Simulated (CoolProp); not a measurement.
The fluid at 547.37 K and 1.34 MPa is throttled through a valve to 0.544 MPa with no heat exchange. The same conditions are run with several fluids, on thermodynamics alone (safety and materials aside).

Values from CoolProp's reference Helmholtz-energy equation of state of each fluid (sulfur hexafluoride: Guder 2009; methane: Setzmann 1991; tetrahydrofuran: Fiedler 2023; diethyl ether: Thol 2014; toluene: Lemmon 2006).

```csv
fluid,temperature change (K),final density (kg/m³)
sulfur hexafluoride,-1.6,17.6
methane,-0.7,1.92
tetrahydrofuran,-5.6,9.03
diethyl ether,-4.3,9.20
toluene,-9.4,12.0
```
